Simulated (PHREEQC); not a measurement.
Synthetic water in mmol/kgw, 17 °C, pH 2.56, pe 10.1:

```tsv
constituent	mmol/kgw
Na	3.99
K	0.59
Ca	0.704
Mg	0.802
Cl	0.659
S(6)	6.35
Mn(2)	0.079
Ba	0.00242
Fe(3)	0.0157
B	0.0089
```

Valence states are taken as typed.

All values are PHREEQC results (ion-association model, phreeqc.dat), not measurements.

### Question
Give the saturation index SI = log(IAP/K) of Goethite (FeOOH), Barite (BaSO4), Hematite (Fe2O3), before anything precipitates. Which could form?

### Answer
Goethite +1.99; Barite +1.29; Hematite +5.94. Supersaturated: Goethite, Barite, Hematite. (pH 2.56.)

A positive SI says that a solid can form, not how fast.
